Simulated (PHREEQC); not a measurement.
Part of a PHREEQC output (ion-association model, phreeqc.dat) (species under 1e-09 mol/kgw left out):

```
Initial solution 1.

-----------------------------Solution composition------------------------------

	Elements           Molality       Moles

	B                 4.800e-03   4.800e-03
	K                 1.100e-01   1.100e-01
	N(5)              9.100e-03   9.100e-03
	Na                2.400e-03   2.400e-03
	P                 1.100e-01   1.100e-01

----------------------------Description of solution----------------------------

                                       pH  =   3.258      Charge balance
                                       pe  =   4.000
    Specific Conductance (µS/cm,  20°C)  = 9120
                        Density (g/cm³)  =   1.00879
                               Volume (L)  =   1.00704
                        Activity of water  =   0.996
                 Ionic strength (mol/kgw)  =   1.131e-01
                       Mass of water (kg)  =   1.000e+00
                 Total alkalinity (eq/kg)  =  -6.700e-03
                       Temperature (°C)  =  20.00
                  Electrical balance (eq)  =   1.415e-11
 Percent error, 100*(Cat-|An|)/(Cat+|An|)  =   0.00
                               Iterations  =  12
                                  Total H  = 1.112535e+02
                                  Total O  = 5.598792e+01

----------------------------Distribution of species----------------------------

                                               Log       Log       Log    mole V
   Species          Molality    Activity  Molality  Activity     Gamma  cm³/mol

   H+              6.715e-04   5.517e-04    -3.173    -3.258    -0.085      0.00
   H2O             5.551e+01   9.960e-01     1.744    -0.002     0.000     18.05
B             4.800e-03
   H3BO3           4.800e-03   4.927e-03    -2.319    -2.307     0.011     38.83
   H2BO3-          6.035e-09   4.684e-09    -8.219    -8.329    -0.110     (0)
K             1.100e-01
   K+              1.100e-01   8.324e-02    -0.959    -1.080    -0.121      9.08
   KHPO4-          1.845e-06   1.443e-06    -5.734    -5.841    -0.107     38.88
N(5)          9.100e-03
   NO3-            9.100e-03   6.780e-03    -2.041    -2.169    -0.128     29.27
Na            2.400e-03
   Na+             2.400e-03   1.871e-03    -2.620    -2.728    -0.108     -1.34
   NaHPO4-         4.148e-08   3.245e-08    -7.382    -7.489    -0.107     41.20
P             1.100e-01
   H2PO4-          1.039e-01   8.130e-02    -0.983    -1.090    -0.107     33.71
   H3PO4           6.055e-03   6.215e-03    -2.218    -2.207     0.011     47.12
   HPO4-2          2.441e-05   8.892e-06    -4.612    -5.051    -0.439      7.95
   KHPO4-          1.845e-06   1.443e-06    -5.734    -5.841    -0.107     38.88
   NaHPO4-         4.148e-08   3.245e-08    -7.382    -7.489    -0.107     41.20

------------------------------Saturation indices-------------------------------

  Phase               SI** log IAP   log K(293 K,   1 atm)

  H2(g)           -14.56    -17.64   -3.09  H2
  H2O(g)           -1.64     -0.00    1.63  H2O
  O2(g)           -55.88    -58.74   -2.85  O2

**For a gas, SI = log10(fugacity). Fugacity = pressure * phi / 1 atm.
  For ideal gases, phi = 1.
```

What share of the P does its main species hold, and what mean charge does dissolved P carry?

H2PO4- holds 94 % of the P; over all its species the charge per P is -0.95.

No solid was allowed to form. Rows of some solids may be left out of the saturation table. The pe isn't typed and stays at its default of 4, so the indices of metals, sulfur and redox gases mean little.
